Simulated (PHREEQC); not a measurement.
Part of a PHREEQC output (ion-association model, wateq4f.dat) (species under 1e-09 mol/kgw left out):

```
Initial solution 1.

-----------------------------Solution composition------------------------------

	Elements           Molality       Moles

	Cd                5.800e-02   5.800e-02
	Cl                1.161e-01   1.161e-01
	Na                8.800e-05   8.800e-05

----------------------------Description of solution----------------------------

                                       pH  =   5.491      Charge balance
                                       pe  =   4.000
                        Activity of water  =   0.998
                 Ionic strength (mol/kgw)  =   8.150e-02
                       Mass of water (kg)  =   1.000e+00
                 Total alkalinity (eq/kg)  =  -2.248e-17
                       Temperature (°C)  =  25.00
                  Electrical balance (eq)  =   9.649e-15
 Percent error, 100*(Cat-|An|)/(Cat+|An|)  =   0.00
                               Iterations  =   9
                                  Total H  = 1.110124e+02
                                  Total O  = 5.550622e+01

----------------------------Distribution of species----------------------------

                                               Log       Log       Log    mole V
   Species          Molality    Activity  Molality  Activity     Gamma  cm³/mol

   H+              3.873e-06   3.229e-06    -5.412    -5.491    -0.079      0.00
   OH-             3.982e-09   3.093e-09    -8.400    -8.510    -0.110     (0)
   H2O             5.551e+01   9.979e-01     1.744    -0.001     0.000     18.07
Cd            5.800e-02
   CdCl+           3.668e-02   2.908e-02    -1.436    -1.536    -0.101     (0)
   Cd+2            1.491e-02   5.892e-03    -1.827    -2.230    -0.403     (0)
   CdCl2           6.149e-03   6.266e-03    -2.211    -2.203     0.008     (0)
   CdCl3-          2.577e-04   2.043e-04    -3.589    -3.690    -0.101     (0)
   CdOHCl          3.643e-06   3.712e-06    -5.439    -5.430     0.008     (0)
   CdOH+           1.910e-07   1.514e-07    -6.719    -6.820    -0.101     (0)
   Cd2OH+3         3.530e-08   4.371e-09    -7.452    -8.359    -0.907     (0)
Cl            1.161e-01
   Cl-             6.633e-02   5.168e-02    -1.178    -1.287    -0.108     (0)
   CdCl+           3.668e-02   2.908e-02    -1.436    -1.536    -0.101     (0)
   CdCl2           6.149e-03   6.266e-03    -2.211    -2.203     0.008     (0)
   CdCl3-          2.577e-04   2.043e-04    -3.589    -3.690    -0.101     (0)
   CdOHCl          3.643e-06   3.712e-06    -5.439    -5.430     0.008     (0)
Na            8.800e-05
   Na+             8.800e-05   6.994e-05    -4.056    -4.155    -0.100     (0)

------------------------------Saturation indices-------------------------------

  Phase               SI** log IAP   log K(298 K,   1 atm)

  Cd(gamma)       -23.82    -10.23   13.59  Cd
  Cd(OH)2          -4.90      8.75   13.65  Cd(OH)2
  Cd(OH)2(a)       -4.98      8.75   13.73  Cd(OH)2
  CdCl2            -4.12     -4.80   -0.68  CdCl2
  CdCl2:2.5H2O     -2.87     -4.81   -1.94  CdCl2:2.5H2O
  CdCl2:H2O        -3.09     -4.80   -1.71  CdCl2:H2O
  CdMetal         -23.72    -10.23   13.49  Cd
  CdOHCl           -1.55      1.97    3.52  CdOHCl
  H2(g)           -18.98    -22.13   -3.15  H2
  H2O(g)           -1.51     -0.00    1.51  H2O
  Halite           -7.02     -5.44    1.58  NaCl
  Monteponite      -5.02      8.75   13.77  CdO
  O2(g)           -45.23    -48.12   -2.89  O2

**For a gas, SI = log10(fugacity). Fugacity = pressure * phi / 1 atm.
  For ideal gases, phi = 1.
```

### Question
What share of the Cd does its main species hold, and what mean charge does dissolved Cd carry?

### Answer
CdCl+ holds 63 % of the Cd; over all its species the charge per Cd is 1.14.

This is a speciation only: nothing precipitates in the calculation. Rows of some solids may be left out of the saturation table. The pe isn't typed and stays at its default of 4, so the indices of metals, sulfur and redox gases mean little.
